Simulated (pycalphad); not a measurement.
An equivalent pycalphad script:

```python
from pycalphad import Database, equilibrium, calculate, variables as v
import numpy as np
db = Database('COST507.tdb')
comps = ['TI', 'SI', 'MN', 'VA']
phases = ['ALPHA_TIMN', 'BCC_A2', 'BETA_TIMN', 'CBCC_A12', 'CUB_A13', 'DIAMOND_A4', 'FCC_A1', 'HCP_A3', 'LAVES_C14', 'LIQUID', 'MN11SI19', 'MN3SI', 'MN3TI', 'MN4TI', 'MN5SI3', 'MN6SI', 'MN9SI2', 'MNSI', 'SI2TI', 'SI3TI5', 'SI4TI5', 'SITI', 'SITI3']
eq = equilibrium(db, comps, phases, {v.X('SI'): 0.0238, v.X('MN'): 0.0771, v.T: np.arange(2600, 499, -100), v.P: 101325, v.N: 1}, output=['HM', 'SM'])
```

Computed with pycalphad from the COST 507 light-alloy database (1999), at 1 atm. No gas phase is included, though pure Mn would boil below 2600 K. The database dates from 1999; later assessments differ in places, in temperatures and in the compounds included. Not assessed as a whole: an extrapolation from subsystems, which can miss ternary compounds. Amounts are mole fractions of atoms. Diffusion is slow at the low end, where real alloys seldom reach equilibrium.

Results at three of the temperatures:

```
T = 2300.00 K, P = 101325 Pa, N = 1 mol of atoms
G = -167847 J/mol, H = 80771 J/mol, S = 108.09 J/(mol K)  (SER reference)
chemical potentials (J/mol): Ti -158867, Si -358885, Mn -213592
phase             fraction      x(Ti)      x(Si)      x(Mn)
LIQUID              1.0000     0.8991     0.0238     0.0771
```

```
T = 2000.00 K, P = 101325 Pa, N = 1 mol of atoms
G = -136360 J/mol, H = 66981 J/mol, S = 101.67 J/(mol K)  (SER reference)
chemical potentials (J/mol): Ti -127828, Si -325334, Mn -177514
phase             fraction      x(Ti)      x(Si)      x(Mn)
LIQUID              1.0000     0.8991     0.0238     0.0771
```

```
T = 1300.00 K, P = 101325 Pa, N = 1 mol of atoms
G = -73629 J/mol, H = 28980 J/mol, S = 78.93 J/(mol K)  (SER reference)
chemical potentials (J/mol): Ti -67374, Si -239564, Mn -95344
phase             fraction      x(Ti)      x(Si)      x(Mn)
BCC_A2              1.0000     0.8991     0.0238     0.0771
```

Changes of the phase set, refined by bisection:

| T (K) | phases above | phases below |
|---|---|---|
| 1795.8 | liquid | bcc + liquid |
| 1591.5 | bcc + liquid | bcc |
| 1220.2 | bcc | bcc + SITI3 |
| 978.5 | bcc + SITI3 | bcc + hcp + SITI3 |
| 827.2 | bcc + hcp + SITI3 | ALPHA_TIMN + hcp + SITI3 |

Database names, with the compositions (at.%) that they take in these runs: SITI3: Ti 75 Si 25; ALPHA_TIMN: Ti 50 Mn 50. BCC_A2 is bcc.
